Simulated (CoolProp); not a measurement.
The fluid at 364.25 K and 11.7 MPa is throttled through a valve to 2.99 MPa with no heat exchange. The same conditions are run with several fluids, on thermodynamics alone (safety and materials aside).

Values from CoolProp's reference Helmholtz-energy equation of state of each fluid (n-octane: Beckmüller 2019; R123: Younglove 1994; dodecamethylcyclohexasiloxane (D6): Colonna 2008; R236FA: Pan 2012; n-dodecane: Lemmon 2004).

### Question
Rank n-octane, R123, dodecamethylcyclohexasiloxane (D6), R236FA, n-dodecane by temperature change (K), highest first.

### Answer
dodecamethylcyclohexasiloxane (D6) (+3.3), n-dodecane (+3.2), n-octane (+2.9), R123 (+1.4), R236FA (-1.6)

```csv
fluid,final density (kg/m³)
n-octane,645
R123,1290
dodecamethylcyclohexasiloxane (D6),902
R236FA,1110
n-dodecane,697
```
